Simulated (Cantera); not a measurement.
## Reactions in the system H-N-O-V

Cantera with NASA thermochemical tables; ideal gases at 1 bar, condensed phases pure. Values are per mole of reaction as written; species without (g) are pure solids or liquids, kept so even where they would boil at 1 bar. VO: taken at fixed stoichiometry.

2 H(g) + 2 V₂O₄ = 2 V₂O₃ + H₂O₂(g)

```csv
T (K),ΔH° (kJ),ΔS° (J/K),ΔG° (kJ),log10 K
300,-155.5,-5.7,-153.8,26.78
500,-179.3,-73.1,-142.7,14.91
550,-180.8,-76.0,-139.0,13.20
600,-182.3,-78.6,-135.1,11.76
650,-183.8,-81.0,-131.1,10.54
700,-185.3,-83.2,-127.0,9.48
750,-186.8,-85.3,-122.8,8.55
800,-188.2,-87.1,-118.5,7.74
850,-189.6,-88.8,-114.1,7.01
900,-191.0,-90.4,-109.6,6.36
950,-192.3,-91.8,-105.1,5.78
1000,-193.6,-93.1,-100.4,5.25
```

NO(g) + V = N(g) + VO

```tsv
T (K)	ΔH° (kJ)	ΔS° (J/K)	ΔG° (kJ)	log10 K
300	-50.3	-47.2	-36.2	6.30
500	-47.6	-40.3	-27.5	2.87
550	-46.8	-38.9	-25.5	2.42
600	-46.1	-37.5	-23.6	2.05
650	-45.3	-36.2	-21.7	1.75
700	-44.5	-35.0	-19.9	1.49
750	-43.6	-33.9	-18.2	1.27
800	-42.8	-32.8	-16.6	1.08
850	-42.0	-31.8	-14.9	0.92
900	-41.2	-30.9	-13.4	0.78
950	-40.3	-30.0	-11.8	0.65
1000	-39.5	-29.1	-10.4	0.54
```
